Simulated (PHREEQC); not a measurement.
PHREEQC input (ion-association model, wateq4f.dat):

```
SOLUTION 1
  temp 92
  units mol/kgw
  pH 7 charge
  F 8.9e-05
  Ag 8.9e-05
  N(5) 0.0007786
  K 0.00076
  Zn 9.3e-06
END
```

Output (species under 1e-10 mol/kgw left out):

```
Initial solution 1.

-----------------------------Solution composition------------------------------

	Elements           Molality       Moles

	Ag                8.900e-05   8.900e-05
	F                 8.900e-05   8.900e-05
	K                 7.600e-04   7.600e-04
	N(5)              7.786e-04   7.786e-04
	Zn                9.300e-06   9.300e-06

----------------------------Description of solution----------------------------

                                       pH  =   6.102      Charge balance
                                       pe  =   4.000
                        Activity of water  =   1.000
                 Ionic strength (mol/kgw)  =   8.763e-04
                       Mass of water (kg)  =   1.000e+00
                 Total alkalinity (eq/kg)  =   5.633e-18
                       Temperature (°C)  =  92.00
                  Electrical balance (eq)  =   7.209e-17
 Percent error, 100*(Cat-|An|)/(Cat+|An|)  =   0.00
                               Iterations  =   5
                                  Total H  = 1.110124e+02
                                  Total O  = 5.550855e+01

----------------------------Distribution of species----------------------------

                                               Log       Log       Log    mole V
   Species          Molality    Activity  Molality  Activity     Gamma  cm³/mol

   H+              8.193e-07   7.898e-07    -6.087    -6.102    -0.016      0.00
   OH-             5.287e-07   5.086e-07    -6.277    -6.294    -0.017     (0)
   H2O             5.551e+01   1.000e+00     1.744    -0.000     0.000     18.69
Ag            8.900e-05
   Ag+             8.896e-05   8.559e-05    -4.051    -4.068    -0.017     (0)
   AgNO3           3.287e-08   3.287e-08    -7.483    -7.483     0.000     (0)
   AgF             6.955e-09   6.956e-09    -8.158    -8.158     0.000     (0)
   AgOH            1.084e-10   1.084e-10    -9.965    -9.965     0.000     (0)
F             8.900e-05
   F-              8.859e-05   8.522e-05    -4.053    -4.069    -0.017     (0)
   HF              3.865e-07   3.866e-07    -6.413    -6.413     0.000     (0)
   ZnF+            1.841e-08   1.771e-08    -7.735    -7.752    -0.017     (0)
   AgF             6.955e-09   6.956e-09    -8.158    -8.158     0.000     (0)
   HF2-            1.404e-10   1.351e-10    -9.853    -9.869    -0.017     (0)
K             7.600e-04
   K+              7.600e-04   7.312e-04    -3.119    -3.136    -0.017     (0)
N(5)          7.786e-04
   NO3-            7.786e-04   7.489e-04    -3.109    -3.126    -0.017     (0)
   AgNO3           3.287e-08   3.287e-08    -7.483    -7.483     0.000     (0)
Zn            9.300e-06
   Zn+2            8.605e-06   7.397e-06    -5.065    -5.131    -0.066     (0)
   ZnOH+           6.769e-07   6.513e-07    -6.169    -6.186    -0.017     (0)
   ZnF+            1.841e-08   1.771e-08    -7.735    -7.752    -0.017     (0)
   Zn(OH)2         1.493e-10   1.493e-10    -9.826    -9.826     0.000     (0)

------------------------------Saturation indices-------------------------------

  Phase               SI** log IAP   log K(365 K,   1 atm)

  Ag2O             -7.11      4.07   11.18  Ag2O
  AgF:4H2O         -9.26     -8.14    1.12  AgF:4H2O
  AgMetal           2.05     -8.07  -10.12  Ag
  H2(g)           -20.20    -23.59   -3.39  H2
  H2O(g)           -0.09     -0.00    0.09  H2O
  O2(g)           -24.43    -27.54   -3.11  O2
  Zincite(c)       -1.13      7.07    8.20  ZnO
  Zn(NO3)2:6H2O   -15.56    -11.38    4.18  Zn(NO3)2:6H2O
  Zn(OH)2-a        -5.38      7.07   12.45  Zn(OH)2
  Zn(OH)2-b        -4.68      7.07   11.75  Zn(OH)2
  Zn(OH)2-c        -5.13      7.07   12.20  Zn(OH)2
  Zn(OH)2-e        -4.43      7.07   11.50  Zn(OH)2
  Zn(OH)2-g        -4.64      7.07   11.71  Zn(OH)2
  ZnF2             -9.99    -13.27   -3.28  ZnF2
  ZnMetal         -33.94    -13.13   20.81  Zn
  ZnO(a)           -4.24      7.07   11.31  ZnO

**For a gas, SI = log10(fugacity). Fugacity = pressure * phi / 1 atm.
  For ideal gases, phi = 1.
```

No solid was allowed to form. Complexes and solids missing from the database can't appear. Away from 25 °C the constants follow the database's enthalpies or fits; those with neither stay at their 25 °C values. Rows of some solids may be left out of the saturation table. The pe isn't typed and stays at its default of 4, so the indices of metals, sulfur and redox gases mean little. Solids whose constants lack an enthalpy keep their 25 °C log K in the table.
